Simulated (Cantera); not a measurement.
A Cantera script and what it prints.

```python
import numpy as np
import cantera as ct

gas_names = """
    C CCL CCL2 CCL3 CCL4 CH CHCL CHCL3 CH2 CH2CL2 CH3 CH3CL CH4 C2 C2CL2 C2CL4 C2CL6 C2H C2HCL
    C2H2,acetylene C2H2,vinylidene C2H3,vinyl C2H4 C2H5 C2H6 C3 C3H3,propargyl C3H4,allene C3H4,propyne
    C3H4,cyclo- C3H5,allyl C3H6,propylene C3H6,cyclo- C3H7,n-propyl C3H7,i-propyl C3H8 C4 C4H2
    C4H4,1,3-cyclo- C4H6,butadiene C4H6,2-butyne C4H6,cyclo- C4H8,1-butene C4H8,cis2-buten
    C4H8,tr2-butene C4H8,isobutene C4H8,cyclo- C4H9,n-butyl C4H9,i-butyl C4H9,s-butyl C4H9,t-butyl
    C4H10,isobutane C4H10,n-butane C5 C5H6,1,3cyclo- C5H8,cyclo- C5H10,1-pentene C5H10,cyclo-
    C5H11,pentyl C5H11,t-pentyl C5H12,n-pentane C5H12,i-pentane CH3C(CH3)2CH3 C6H2 C6H5,phenyl C6H6
    C6H10,cyclo- C6H12,1-hexene C6H12,cyclo- C6H13,n-hexyl C7H7,benzyl C7H8 C7H14,1-heptene
    C7H15,n-heptyl C7H16,n-heptane C8H8,styrene C8H10,ethylbenz C8H16,1-octene C8H17,n-octyl
    C8H18,isooctane C8H18,n-octane C9H19,n-nonyl C10H8,naphthale C10H21,n-decyl C12H9,o-bipheny
    C12H10,bipheny CL CL2 H HCL H2 Si SiC SiC2 SiC4H12 SiCL SiCL2 SiCL3 SiCL4 SiH SiHCL3 SiH2 SiH2CL2
    SiH3 SiH3CL SiH4 Si2 Si2C Si3
""".split()
cond_names = """
    C(gr) C6H6(L) C7H8(L) C8H18(L),n-octa Si(cr) Si(L) SiC(b)
""".split()


def load(file, names, dense=False):
    # The tables refer to 1 bar. Condensed volumes are neglected.
    table = {s.name: s for s in ct.Species.list_from_file(file)}
    out = []
    for n in names:
        d = dict(table[n].input_data)
        d["thermo"] = dict(d["thermo"], **{"reference-pressure": 1e5})
        if dense:
            d["equation-of-state"] = {"model": "constant-volume", "density": "1e6 g/cm^3"}
        out.append(ct.Species.from_dict(d))
    return out


gas = ct.Solution(thermo="ideal-gas", species=load("nasa_gas.yaml", gas_names))
cond = {s.name: ct.Solution(thermo="fixed-stoichiometry", species=[s], name=s.name)
        for s in load("nasa_condensed.yaml", cond_names, dense=True)}
atoms = {
    'Si(CH3)4': {'Si': 1, 'C': 4, 'H': 12},
    'HCl': {'H': 1, 'CL': 1},
    'H2': {'H': 2},
}
top_T = {'C(gr)': 4500, 'SiC(b)': 3050}  # K; cautious upper limits of use, not melting points


def equilibrate(T, P, feed):
    n = {}
    for name, mol in feed.items():
        for a, k in atoms[name].items():
            n[a] = n.get(a, 0.0) + k * mol
    gas.TPX = T, P, n
    mass = sum(n.values()) * gas.mean_molecular_weight
    gas.equilibrate("TP")
    valid = [c for c in cond.values() if c.min_temp <= T <= top_T.get(c.name, c.max_temp)]
    mix = ct.Mixture([(gas, mass / gas.mean_molecular_weight)] + [(c, 0.0) for c in valid])
    mix.T, mix.P = T, P
    mix.equilibrate("TP", solver="vcs", rtol=1e-11, max_steps=5000)
    return mix


results = []
feed = {'Si(CH3)4': 1, 'HCl': 0.39, 'H2': 82}  # mol
T = 1398  # K
P = 5800  # Pa
mix = equilibrate(T, P, feed)
results.append((T, P, feed, dict(zip(mix.species_names, mix.species_moles))))
print(gas.report(threshold=0.001))
for i in range(1, mix.n_phases):
    print(f"{mix.phase(i).name:16s} {mix.phase_moles(i):12.5e} mol")
```

Result:

```
       temperature   1398 K
          pressure   5800 Pa
           density   0.0010836 kg/m^3
  mean mol. weight   2.1716 kg/kmol
   phase of matter   gas

                          1 kg             1 kmol
                     ---------------   ---------------
          enthalpy        1.5034e+07        3.2647e+07  J
   internal energy         9.681e+06        2.1023e+07  J
           entropy             92485        2.0084e+05  J/K
    Gibbs function       -1.1426e+08       -2.4813e+08  J
 heat capacity c_p             14719             31964  J/K
 heat capacity c_v             10890             23649  J/K

                      mass frac. Y      mole frac. X     chem. pot. / RT
                     ---------------   ---------------   ---------------
               HCL          0.074084         0.0044127           -41.406
                H2           0.92401           0.99531           -21.252
     [ +107 minor]         0.0019087        0.00027359

C(gr)             2.97738e+00 mol
Si(cr)            0.00000e+00 mol
SiC(b)            9.99975e-01 mol
```

These are equilibrium values from Cantera (NASA tables, ideal gas, pure condensed phases), not measurements of a reactor.
